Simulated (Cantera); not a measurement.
Cantera run:

```python
import numpy as np
import cantera as ct

gas_names = """
    C CN CO CO2 C2 CCN CNC C2N2 C2O C3 C3O2 C4 C4N2 C5 N NCO NO NO2 NO3 N2 N2O O O2 O3 Si SiC SiC2 SiN
    SiO SiO2 Si2 Si2C Si2N Si3
""".split()
cond_names = """
    C(gr) Si(cr) Si(L) SiC(b) SiO2(Lqz) SiO2(hqz) SiO2(L) Si2N2O(s) Si3N4(a)
""".split()


# ... load() reads the species with a 1 bar reference pressure and builds the phases ...
atoms = {
    'SiO2': {'Si': 1, 'O': 2},
    'C': {'C': 1},
    'N2': {'N': 2},
}
top_T = {'C(gr)': 4500, 'SiC(b)': 3050, 'Si2N2O(s)': 2100, 'Si3N4(a)': 2400}  # K; cautious upper limits of use, not melting points


# ... equilibrate(T, P, feed) seeds the gas with the atoms and calls Mixture.equilibrate('TP', solver="vcs", rtol=1e-11, max_steps=5000) ...
results = []
P = 133.322  # Pa
for T in [898, 998, 1098, 1198, 1298, 1398, 1498, 1598, 1698, 1798, 1898, 1998]:
    for m in [0.18, 0.98, 1.8, 2.6, 3.4, 4.2, 5]:
        feed = {'SiO2': 1, 'C': 2.8, 'N2': m}  # mol
        mix = equilibrate(T, P, feed)
        results.append((T, P, feed, dict(zip(mix.species_names, mix.species_moles))))

for T, P, feed, n in results:
    print(f"{T:7g} {feed['N2']:10.4g}  " + (" + ".join(c for c in cond_names if n.get(c, 0) > 1e-12) or "gas only"))
```

Output:

```
    898       0.18  C(gr) + SiO2(hqz) + Si2N2O(s)
    898       0.98  C(gr) + SiO2(hqz) + Si2N2O(s)
    898        1.8  C(gr) + SiO2(hqz) + Si2N2O(s)
    898        2.6  C(gr) + SiO2(hqz) + Si2N2O(s)
    898        3.4  C(gr) + SiO2(hqz) + Si2N2O(s)
    898        4.2  C(gr) + SiO2(hqz) + Si2N2O(s)
    898          5  C(gr) + SiO2(hqz) + Si2N2O(s)
    998       0.18  C(gr) + SiO2(hqz) + Si2N2O(s)
    998       0.98  C(gr) + SiO2(hqz) + Si2N2O(s)
    998        1.8  C(gr) + SiO2(hqz) + Si2N2O(s)
    998        2.6  C(gr) + SiO2(hqz) + Si2N2O(s)
    998        3.4  C(gr) + SiO2(hqz) + Si2N2O(s)
    998        4.2  C(gr) + SiO2(hqz) + Si2N2O(s)
    998          5  C(gr) + SiO2(hqz) + Si2N2O(s)
   1098       0.18  C(gr) + SiO2(hqz) + Si2N2O(s)
   1098       0.98  C(gr) + SiO2(hqz) + Si2N2O(s)
   1098        1.8  C(gr) + SiO2(hqz) + Si2N2O(s)
   1098        2.6  C(gr) + SiO2(hqz) + Si2N2O(s)
   1098        3.4  C(gr) + SiO2(hqz) + Si2N2O(s)
   1098        4.2  C(gr) + SiO2(hqz) + Si2N2O(s)
   1098          5  C(gr) + SiO2(hqz) + Si2N2O(s)
   1198       0.18  C(gr) + SiO2(hqz) + Si2N2O(s)
   1198       0.98  C(gr) + SiO2(hqz) + Si2N2O(s)
   1198        1.8  C(gr) + Si2N2O(s)
   1198        2.6  C(gr) + Si2N2O(s)
   1198        3.4  C(gr) + Si2N2O(s)
   1198        4.2  C(gr) + Si2N2O(s)
   1198          5  C(gr) + Si2N2O(s)
   1298       0.18  C(gr) + SiO2(hqz) + Si2N2O(s)
   1298       0.98  C(gr) + Si2N2O(s)
   1298        1.8  C(gr) + Si2N2O(s)
   1298        2.6  C(gr) + Si2N2O(s)
   1298        3.4  C(gr) + Si2N2O(s)
   1298        4.2  C(gr) + Si2N2O(s)
   1298          5  C(gr) + Si2N2O(s)
   1398       0.18  C(gr) + SiC(b) + Si2N2O(s)
   1398       0.98  C(gr) + Si2N2O(s)
   1398        1.8  C(gr) + Si2N2O(s)
   1398        2.6  C(gr) + Si2N2O(s)
   1398        3.4  C(gr) + Si2N2O(s)
   1398        4.2  C(gr) + Si2N2O(s)
   1398          5  C(gr) + Si2N2O(s)
   1498       0.18  SiC(b) + Si2N2O(s)
   1498       0.98  SiC(b) + Si2N2O(s)
   1498        1.8  SiC(b) + Si2N2O(s)
   1498        2.6  SiC(b) + Si2N2O(s)
   1498        3.4  SiC(b) + Si2N2O(s)
   1498        4.2  SiC(b) + Si2N2O(s)
   1498          5  SiC(b) + Si2N2O(s)
   1598       0.18  SiC(b)
   1598       0.98  SiC(b)
   1598        1.8  SiC(b)
   1598        2.6  SiC(b)
   1598        3.4  SiC(b)
   1598        4.2  SiC(b)
   1598          5  SiC(b)
   1698       0.18  SiC(b)
   1698       0.98  SiC(b)
   1698        1.8  SiC(b)
   1698        2.6  SiC(b)
   1698        3.4  SiC(b)
   1698        4.2  SiC(b)
   1698          5  SiC(b)
   1798       0.18  SiC(b)
   1798       0.98  SiC(b)
   1798        1.8  SiC(b)
   1798        2.6  SiC(b)
   1798        3.4  SiC(b)
   1798        4.2  SiC(b)
   1798          5  SiC(b)
   1898       0.18  SiC(b)
   1898       0.98  SiC(b)
   1898        1.8  SiC(b)
   1898        2.6  SiC(b)
   1898        3.4  SiC(b)
   1898        4.2  SiC(b)
   1898          5  SiC(b)
   1998       0.18  SiC(b)
   1998       0.98  SiC(b)
   1998        1.8  SiC(b)
   1998        2.6  SiC(b)
   1998        3.4  SiC(b)
   1998        4.2  SiC(b)
   1998          5  SiC(b)
```

Cantera equilibrium calculation (NASA polynomials, part measured and part estimated; ideal gas, pure solids and liquids). N2 is the only nitrogen source here; it is nearly inert below about 1500 K, so the nitride shown seldom forms there in practice. Mutual solubility and eutectic melting of coexisting phases are not modelled. The tables hold silica as quartz up to 1696 K and as liquid above; real silica turns to tridymite and cristobalite and melts near 1996 K.
